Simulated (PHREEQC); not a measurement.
PHREEQC input (ion-association model, wateq4f.dat):

```
SOLUTION 1
  temp 25
  units mol/kgw
  pH 7 charge
  As(5) 0.019
  Na 0.03859
  Cl 0.3
  Ca 0.15
END
```

Output (species under 1e-08 mol/kgw left out):

```
Initial solution 1.

-----------------------------Solution composition------------------------------

	Elements           Molality       Moles

	As(5)             1.900e-02   1.900e-02
	Ca                1.500e-01   1.500e-01
	Cl                3.000e-01   3.000e-01
	Na                3.859e-02   3.859e-02

----------------------------Description of solution----------------------------

                                       pH  =   9.457      Charge balance
                                       pe  =   4.000
                        Activity of water  =   0.991
                 Ionic strength (mol/kgw)  =   5.086e-01
                       Mass of water (kg)  =   1.000e+00
                 Total alkalinity (eq/kg)  =   1.959e-02
                       Temperature (°C)  =  25.00
                  Electrical balance (eq)  =  -1.768e-15
 Percent error, 100*(Cat-|An|)/(Cat+|An|)  =  -0.00
                               Iterations  =   8
                                  Total H  = 1.110310e+02
                                  Total O  = 5.558229e+01

----------------------------Distribution of species----------------------------

                                               Log       Log       Log    mole V
   Species          Molality    Activity  Molality  Activity     Gamma  cm³/mol

   OH-             4.507e-05   2.844e-05    -4.346    -4.546    -0.200     (0)
   H2O             5.551e+01   9.914e-01     1.744    -0.004     0.000     18.07
As(5)         1.900e-02
   HAsO4-2         1.841e-02   5.334e-03    -1.735    -2.273    -0.538     (0)
   AsO4-3          5.556e-04   3.422e-05    -3.255    -4.466    -1.210     (0)
   H2AsO4-         3.666e-05   2.690e-05    -4.436    -4.570    -0.134     (0)
Ca            1.500e-01
   Ca+2            1.500e-01   3.889e-02    -0.824    -1.410    -0.586     (0)
   CaOH+           2.598e-05   1.834e-05    -4.585    -4.737    -0.151     (0)
Cl            3.000e-01
   Cl-             3.000e-01   1.927e-01    -0.523    -0.715    -0.192     (0)
Na            3.859e-02
   Na+             3.859e-02   2.734e-02    -1.414    -1.563    -0.150     (0)

------------------------------Saturation indices-------------------------------

  Phase               SI** log IAP   log K(298 K,   1 atm)

  As2O5(cr)       -31.67    -23.44    8.23  As2O5
  Ca3(AsO4)2:4w     5.73    -13.18  -18.91  Ca3(AsO4)2:4H2O
  H2(g)           -26.91    -30.06   -3.15  H2
  H2O(g)           -1.51     -0.00    1.51  H2O
  Halite           -3.86     -2.28    1.58  NaCl
  O2(g)           -29.37    -32.26   -2.89  O2
  Portlandite      -5.30     17.50   22.80  Ca(OH)2

**For a gas, SI = log10(fugacity). Fugacity = pressure * phi / 1 atm.
  For ideal gases, phi = 1.
```

No solid was allowed to form. Examples of supersaturated solids here: Ca3(AsO4)2:4w. Others may be too. The database has no arsenate complexes of Ca. Rows of some solids may be left out of the saturation table. The pe isn't typed and stays at its default of 4, so the indices of metals, sulfur and redox gases mean little.
